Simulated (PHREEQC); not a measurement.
PHREEQC input (ion-association model, wateq4f.dat):

```
SOLUTION 1
  temp 90
  units mmol/kgw
  pH 7 charge
  S(6) 95
  Ni 32
  Mg 14
  Cl 0.047
  Na 0.047
END
```

Output (species under 1e-08 mol/kgw left out):

```
Initial solution 1.

-----------------------------Solution composition------------------------------

	Elements           Molality       Moles

	Cl                4.700e-05   4.700e-05
	Mg                1.400e-02   1.400e-02
	Na                4.700e-05   4.700e-05
	Ni                3.200e-02   3.200e-02
	S(6)              9.500e-02   9.500e-02

----------------------------Description of solution----------------------------

                                       pH  =   1.610      Charge balance
                                       pe  =   4.000
                        Activity of water  =   0.997
                 Ionic strength (mol/kgw)  =   1.363e-01
                       Mass of water (kg)  =   1.000e+00
                 Total alkalinity (eq/kg)  =  -9.800e-02
                       Temperature (°C)  =  90.00
                  Electrical balance (eq)  =  -1.977e-10
 Percent error, 100*(Cat-|An|)/(Cat+|An|)  =  -0.00
                               Iterations  =   8
                                  Total H  = 1.111104e+02
                                  Total O  = 5.588622e+01

----------------------------Distribution of species----------------------------

                                               Log       Log       Log    mole V
   Species          Molality    Activity  Molality  Activity     Gamma  cm³/mol

   H+              3.101e-02   2.455e-02    -1.509    -1.610    -0.101      0.00
   H2O             5.551e+01   9.973e-01     1.744    -0.001     0.000     18.66
Cl            4.700e-05
   Cl-             4.621e-05   3.286e-05    -4.335    -4.483    -0.148     (0)
   NiCl+           7.906e-07   5.809e-07    -6.102    -6.236    -0.134     (0)
Mg            1.400e-02
   MgSO4           7.331e-03   7.565e-03    -2.135    -2.121     0.014     (0)
   Mg+2            6.669e-03   2.189e-03    -2.176    -2.660    -0.484     (0)
Na            4.700e-05
   Na+             4.581e-05   3.368e-05    -4.339    -4.473    -0.134     (0)
   NaSO4-          1.188e-06   8.830e-07    -5.925    -6.054    -0.129     (0)
Ni            3.200e-02
   Ni+2            2.415e-02   7.037e-03    -1.617    -2.153    -0.535     (0)
   NiSO4           7.849e-03   8.100e-03    -2.105    -2.092     0.014     (0)
   Ni(SO4)2-2      3.517e-06   1.025e-06    -5.454    -5.989    -0.535     (0)
   NiCl+           7.906e-07   5.809e-07    -6.102    -6.236    -0.134     (0)
S(6)          9.500e-02
   HSO4-           6.699e-02   4.875e-02    -1.174    -1.312    -0.138     (0)
   SO4-2           1.282e-02   3.729e-03    -1.892    -2.428    -0.536     (0)
   NiSO4           7.849e-03   8.100e-03    -2.105    -2.092     0.014     (0)
   MgSO4           7.331e-03   7.565e-03    -2.135    -2.121     0.014     (0)
   Ni(SO4)2-2      3.517e-06   1.025e-06    -5.454    -5.989    -0.535     (0)
   NaSO4-          1.188e-06   8.830e-07    -5.925    -6.054    -0.129     (0)

------------------------------Saturation indices-------------------------------

  Phase               SI** log IAP   log K(363 K,   1 atm)

  Brucite         -12.73      0.56   13.28  Mg(OH)2
  Bunsenite        -8.25      1.07    9.31  NiO
  Epsomite         -3.33     -5.10   -1.77  MgSO4:7H2O
  H2(g)           -11.22    -14.60   -3.38  H2
  H2O(g)           -0.13     -0.00    0.13  H2O
  Halite          -10.66     -8.96    1.70  NaCl
  Mirabilite      -12.76    -11.39    1.38  Na2SO4:10H2O
  Morenosite       -2.61     -4.59   -1.97  NiSO4:7H2O
  Ni(OH)2         -13.73      1.06   14.79  Ni(OH)2
  Ni4(OH)6SO4     -33.39     -1.39   32.00  Ni4(OH)6SO4
  O2(g)           -42.85    -45.96   -3.11  O2
  Retgersite       -2.69     -4.59   -1.90  NiSO4:6H2O
  Thenardite      -11.12    -11.37   -0.25  Na2SO4

**For a gas, SI = log10(fugacity). Fugacity = pressure * phi / 1 atm.
  For ideal gases, phi = 1.
```

This is a speciation only: nothing precipitates in the calculation. Constants without temperature data keep their 25 °C values here. Rows of some solids may be left out of the saturation table. The pe isn't typed and stays at its default of 4, so the indices of metals, sulfur and redox gases mean little. Solids whose constants lack an enthalpy keep their 25 °C log K in the table.
